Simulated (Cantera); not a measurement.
Source: NASA polynomial tables (part measured, part estimated), evaluated in Cantera. Values are per mole of reaction as written; species without (g) are pure solids or liquids, kept so even where they would boil at 1 bar.

**Question.** Between 300 and 2498 K, where is each reaction favourable under standard conditions?
- 2 K2S = S2(g) + 4 K(g)

**Answer.** 
- 2 K2S = S2(g) + 4 K(g): ΔG° is 1046 kJ at 300 K and -116 kJ at 2498 K; it changes sign between 2198 and 2298 K. ΔH° is 1021 kJ and ΔS° 455 J/K at 2498 K.
